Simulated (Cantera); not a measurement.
Source: NASA polynomial tables (part measured, part estimated), evaluated in Cantera. Values are per mole of reaction as written; species without (g) are pure solids or liquids, kept so even where they would boil at 1 bar.

6 NO(g) + 4 B + 9 F₂(g) ⇌ 2 B₂O₃(g) + 6 NF₃(g), with ΔH° = -3009.9 kJ and ΔS° = -980.8 J/K at 300 K.

Q: How far is the shortcut ΔG° ≈ ΔH°(300 K) − T·ΔS°(300 K) from the full temperature-dependent value at 2273, 2323, 2373, 2423, 2473 K?

A: 
```tsv
T (K)	shortcut (kJ)	full (kJ)	difference (kJ)	difference in log10 K	condensed phases
2273	-780.5	-805.5	25.0	-0.58	B(s)
2323	-731.4	-758.3	26.8	-0.60	B(s)
2373	-682.4	-709.1	26.7	-0.59	B(l)
2423	-633.4	-657.6	24.3	-0.52	B(l)
2473	-584.3	-606.2	21.9	-0.46	B(l)
```
The shortcut ignores heat capacities and the phase changes listed.
